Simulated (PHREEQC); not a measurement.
Part of a PHREEQC output (ion-association model, phreeqc.dat) (species under 1e-09 mol/kgw left out):

```
Initial solution 1.

-----------------------------Solution composition------------------------------

	Elements           Molality       Moles

	S(6)              1.310e-02   1.310e-02
	Zn                4.500e-03   4.500e-03

----------------------------Description of solution----------------------------

                                       pH  =   1.950      Charge balance
                                       pe  =   4.000
    Specific Conductance (µS/cm,  20°C)  = 4784
                        Density (g/cm³)  =   0.99954
                               Volume (L)  =   1.00203
                        Activity of water  =   1.000
                 Ionic strength (mol/kgw)  =   2.909e-02
                       Mass of water (kg)  =   1.000e+00
                 Total alkalinity (eq/kg)  =  -1.720e-02
                       Temperature (°C)  =  20.00
                  Electrical balance (eq)  =   6.501e-12
 Percent error, 100*(Cat-|An|)/(Cat+|An|)  =   0.00
                               Iterations  =   9
                                  Total H  = 1.110296e+02
                                  Total O  = 5.555862e+01

----------------------------Distribution of species----------------------------

                                               Log       Log       Log    mole V
   Species          Molality    Activity  Molality  Activity     Gamma  cm³/mol

   H+              1.280e-02   1.122e-02    -1.893    -1.950    -0.057      0.00
   H2O             5.551e+01   9.995e-01     1.744    -0.000     0.000     18.05
S(6)          1.310e-02
   SO4-2           7.139e-03   3.826e-03    -2.146    -2.417    -0.271     14.30
   HSO4-           4.398e-03   3.750e-03    -2.357    -2.426    -0.069     40.03
   ZnSO4           1.392e-03   1.401e-03    -2.856    -2.854     0.003     22.58
   Zn(SO4)2-2      8.577e-05   4.531e-05    -4.067    -4.344    -0.277    -16.92
Zn            4.500e-03
   Zn+2            3.023e-03   1.624e-03    -2.520    -2.789    -0.270    -24.64
   ZnSO4           1.392e-03   1.401e-03    -2.856    -2.854     0.003     22.58
   Zn(SO4)2-2      8.577e-05   4.531e-05    -4.067    -4.344    -0.277    -16.92

------------------------------Saturation indices-------------------------------

  Phase               SI** log IAP   log K(293 K,   1 atm)

  H2(g)           -11.94    -15.03   -3.09  H2
  H2O(g)           -1.63     -0.00    1.63  H2O
  O2(g)           -61.11    -63.97   -2.85  O2
  Zn(OH)2(e)      -10.39      1.11   11.50  Zn(OH)2

**For a gas, SI = log10(fugacity). Fugacity = pressure * phi / 1 atm.
  For ideal gases, phi = 1.
```

What share of the Zn does its main species hold, and what mean charge does dissolved Zn carry?

Zn+2 holds 67 % of the Zn; over all its species the charge per Zn is 1.31.

Precipitation was switched off in this run. Rows of some solids may be left out of the saturation table. The pe isn't typed and stays at its default of 4, so the indices of metals, sulfur and redox gases mean little.
